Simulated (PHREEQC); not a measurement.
PHREEQC input (ion-association model, phreeqc.dat):

```
SOLUTION 1
  temp 25
  units mol/kgw
  pH 7 charge
  P 0.21
  K 0.21
  S(6) 0.00033
END
```

Output (species under 1e-10 mol/kgw left out):

```
Initial solution 1.

-----------------------------Solution composition------------------------------

	Elements           Molality       Moles

	K                 2.100e-01   2.100e-01
	P                 2.100e-01   2.100e-01
	S(6)              3.300e-04   3.300e-04

----------------------------Description of solution----------------------------

                                       pH  =   4.246      Charge balance
                                       pe  =   4.000
    Specific Conductance (µS/cm,  25°C)  = 17390
                        Density (g/cm³)  =   1.01637
                               Volume (L)  =   1.01205
                        Activity of water  =   0.993
                 Ionic strength (mol/kgw)  =   2.107e-01
                       Mass of water (kg)  =   1.000e+00
                 Total alkalinity (eq/kg)  =  -6.600e-04
                       Temperature (°C)  =  25.00
                  Electrical balance (eq)  =   5.054e-15
 Percent error, 100*(Cat-|An|)/(Cat+|An|)  =   0.00
                               Iterations  =  10
                                  Total H  = 1.114331e+02
                                  Total O  = 5.634754e+01

----------------------------Distribution of species----------------------------

                                               Log       Log       Log    mole V
   Species          Molality    Activity  Molality  Activity     Gamma  cm³/mol

   H+              7.140e-05   5.680e-05    -4.146    -4.246    -0.099      0.00
   OH-             2.518e-10   1.769e-10    -9.599    -9.752    -0.153     -3.48
   H2O             5.551e+01   9.929e-01     1.744    -0.003     0.000     18.07
K             2.100e-01
   K+              2.098e-01   1.485e-01    -0.678    -0.828    -0.150      9.35
   KSO4-           9.463e-05   7.031e-05    -4.024    -4.153    -0.129     34.51
   KHPO4-          6.588e-05   4.895e-05    -4.181    -4.310    -0.129     38.75
P             2.100e-01
   H2PO4-          2.081e-01   1.546e-01    -0.682    -0.811    -0.129     33.85
   H3PO4           1.232e-03   1.293e-03    -2.909    -2.888     0.021     47.41
   HPO4-2          5.779e-04   1.690e-04    -3.238    -3.772    -0.534      8.32
   KHPO4-          6.588e-05   4.895e-05    -4.181    -4.310    -0.129     38.75
S(6)          3.300e-04
   SO4-2           2.349e-04   6.737e-05    -3.629    -4.172    -0.542     16.13
   KSO4-           9.463e-05   7.031e-05    -4.024    -4.153    -0.129     34.51
   HSO4-           4.998e-07   3.720e-07    -6.301    -6.429    -0.128     40.66

------------------------------Saturation indices-------------------------------

  Phase               SI** log IAP   log K(298 K,   1 atm)

  H2(g)           -16.54    -19.64   -3.10  H2
  H2O(g)           -1.51     -0.00    1.50  H2O
  O2(g)           -50.21    -53.10   -2.89  O2

**For a gas, SI = log10(fugacity). Fugacity = pressure * phi / 1 atm.
  For ideal gases, phi = 1.
```

Precipitation was switched off in this run. Complexes and solids missing from the database can't appear. Rows of some solids may be left out of the saturation table. The pe isn't typed and stays at its default of 4, so the indices of metals, sulfur and redox gases mean little.
